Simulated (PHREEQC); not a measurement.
PHREEQC input (ion-association model, phreeqc.dat):

```
SOLUTION 1
  temp 20
  units mmol/kgw
  pH 3.63
  pe 8.6
  Na 44.2 charge
  K 0.282
  Ca 2.84
  Mg 0.199
  Cl 13
  S(6) 19.5
  O(0) 0.315
  B 0.008
  Pb 0.00772
  Fe(3) 0.0161
END
```

Output (species under 1e-10 mol/kgw left out):

```
Initial solution 1.

-----------------------------Solution composition------------------------------

	Elements           Molality       Moles

	B                 8.000e-06   8.000e-06
	Ca                2.840e-03   2.840e-03
	Cl                1.300e-02   1.300e-02
	Fe(3)             1.610e-05   1.610e-05
	K                 2.820e-04   2.820e-04
	Mg                1.990e-04   1.990e-04
	Na                4.512e-02   4.512e-02  Charge balance
	O(0)              3.150e-04   3.150e-04
	Pb                7.720e-06   7.720e-06
	S(6)              1.950e-02   1.950e-02

----------------------------Description of solution----------------------------

                                       pH  =   3.630
                                       pe  =   8.600
    Specific Conductance (µS/cm,  20°C)  = 4443
                        Density (g/cm³)  =   1.00128
                               Volume (L)  =   1.00223
                        Activity of water  =   0.999
                 Ionic strength (mol/kgw)  =   6.686e-02
                       Mass of water (kg)  =   1.000e+00
                 Total alkalinity (eq/kg)  =  -4.840e-04
                       Temperature (°C)  =  20.00
                  Electrical balance (eq)  =   1.596e-16
 Percent error, 100*(Cat-|An|)/(Cat+|An|)  =   0.00
                               Iterations  =   9
                                  Total H  = 1.110129e+02
                                  Total O  = 5.558457e+01

---------------------------------Redox couples---------------------------------

	Redox couple             pe  Eh (volts)

	O(-2)/O(0)          17.3626      1.0099

----------------------------Distribution of species----------------------------

                                               Log       Log       Log    mole V
   Species          Molality    Activity  Molality  Activity     Gamma  cm³/mol

   H+              2.781e-04   2.344e-04    -3.556    -3.630    -0.074      0.00
   H2O             5.551e+01   9.987e-01     1.744    -0.001     0.000     18.05
B             8.000e-06
   H3BO3           8.000e-06   8.124e-06    -5.097    -5.090     0.007     38.83
Ca            2.840e-03
   Ca+2            1.856e-03   8.169e-04    -2.731    -3.088    -0.356    -17.64
   CaSO4           9.822e-04   9.975e-04    -3.008    -3.001     0.007      7.30
   CaHSO4+         1.781e-06   1.435e-06    -5.749    -5.843    -0.094     (0)
Cl            1.300e-02
   Cl-             1.300e-02   1.035e-02    -1.886    -1.985    -0.099     18.11
   PbCl+           4.878e-07   3.931e-07    -6.312    -6.406    -0.094      7.88
   FeCl+2          5.492e-08   2.357e-08    -7.260    -7.628    -0.367     (0)
   PbCl2           6.984e-09   7.093e-09    -8.156    -8.149     0.007     34.54
   FeCl2+          1.582e-09   1.281e-09    -8.801    -8.893    -0.092     (0)
Fe(3)         1.610e-05
   FeSO4+          7.648e-06   6.190e-06    -5.116    -5.208    -0.092     (0)
   FeOH+2          4.208e-06   1.806e-06    -5.376    -5.743    -0.367     (0)
   Fe(OH)2+        2.583e-06   2.101e-06    -5.588    -5.678    -0.090     (0)
   Fe(SO4)2-       1.175e-06   9.470e-07    -5.930    -6.024    -0.094     (0)
   Fe+3            4.121e-07   8.857e-08    -6.385    -7.053    -0.668     (0)
   FeCl+2          5.492e-08   2.357e-08    -7.260    -7.628    -0.367     (0)
   FeHSO4+2        9.268e-09   3.908e-09    -8.033    -8.408    -0.375     (0)
   Fe2(OH)2+4      3.426e-09   1.083e-10    -8.465    -9.965    -1.500     (0)
   FeCl2+          1.582e-09   1.281e-09    -8.801    -8.893    -0.092     (0)
   Fe(OH)3         9.095e-10   9.236e-10    -9.041    -9.034     0.007     (0)
K             2.820e-04
   K+              2.699e-04   2.145e-04    -3.569    -3.669    -0.100      9.02
   KSO4-           1.209e-05   9.836e-06    -4.917    -5.007    -0.090     34.17
Mg            1.990e-04
   Mg+2            1.202e-04   5.453e-05    -3.920    -4.263    -0.343    -21.08
   MgSO4           7.876e-05   7.998e-05    -4.104    -4.097     0.007      5.63
Na            4.512e-02
   Na+             4.362e-02   3.532e-02    -1.360    -1.452    -0.092     -1.44
   NaSO4-          1.503e-03   1.223e-03    -2.823    -2.913    -0.090     15.87
O(0)          3.150e-04
   O2              1.575e-04   1.599e-04    -3.803    -3.796     0.007     29.98
Pb            7.720e-06
   PbSO4           4.274e-06   4.340e-06    -5.369    -5.363     0.007     (0)
   Pb+2            2.566e-06   1.082e-06    -5.591    -5.966    -0.375    -14.93
   PbCl+           4.878e-07   3.931e-07    -6.312    -6.406    -0.094      7.88
   Pb(SO4)2-2      3.853e-07   1.625e-07    -6.414    -6.789    -0.375     (0)
   PbCl2           6.984e-09   7.093e-09    -8.156    -8.149     0.007     34.54
   PbOH+           1.115e-10   8.987e-11    -9.953   -10.046    -0.094     (0)
S(6)          1.950e-02
   SO4-2           1.673e-02   7.133e-03    -1.777    -2.147    -0.370     14.62
   NaSO4-          1.503e-03   1.223e-03    -2.823    -2.913    -0.090     15.87
   CaSO4           9.822e-04   9.975e-04    -3.008    -3.001     0.007      7.30
   HSO4-           1.813e-04   1.461e-04    -3.742    -3.835    -0.094     40.11
   MgSO4           7.876e-05   7.998e-05    -4.104    -4.097     0.007      5.63
   KSO4-           1.209e-05   9.836e-06    -4.917    -5.007    -0.090     34.17
   FeSO4+          7.648e-06   6.190e-06    -5.116    -5.208    -0.092     (0)
   PbSO4           4.274e-06   4.340e-06    -5.369    -5.363     0.007     (0)
   CaHSO4+         1.781e-06   1.435e-06    -5.749    -5.843    -0.094     (0)
   Fe(SO4)2-       1.175e-06   9.470e-07    -5.930    -6.024    -0.094     (0)
   Pb(SO4)2-2      3.853e-07   1.625e-07    -6.414    -6.789    -0.375     (0)
   FeHSO4+2        9.268e-09   3.908e-09    -8.033    -8.408    -0.375     (0)

------------------------------Saturation indices-------------------------------

  Phase               SI** log IAP   log K(293 K,   1 atm)

  Anglesite        -0.30     -8.11   -7.82  PbSO4
  Fe(OH)3(a)       -1.06      3.84    4.89  Fe(OH)3
  Goethite          4.66      3.84   -0.82  FeOOH
  Gypsum           -0.65     -5.24   -4.58  CaSO4:2H2O
  H2(g)           -24.50    -27.59   -3.09  H2
  H2O(g)           -1.63     -0.00    1.63  H2O
  Halite           -5.00     -3.44    1.57  NaCl
  Hematite         11.30      7.67   -3.62  Fe2O3
  Jarosite-K        1.48     -7.34   -8.82  KFe3(SO4)2(OH)6
  O2(g)            -0.94     -3.80   -2.85  O2
  Pb(OH)2          -7.03      1.29    8.32  Pb(OH)2
  Sylvite          -6.53     -5.65    0.87  KCl

**For a gas, SI = log10(fugacity). Fugacity = pressure * phi / 1 atm.
  For ideal gases, phi = 1.
```

This is a speciation only: nothing precipitates in the calculation. Examples of supersaturated solids here: Jarosite-K, Hematite (slow to form). Others may be too. Rows of some solids may be left out of the saturation table.
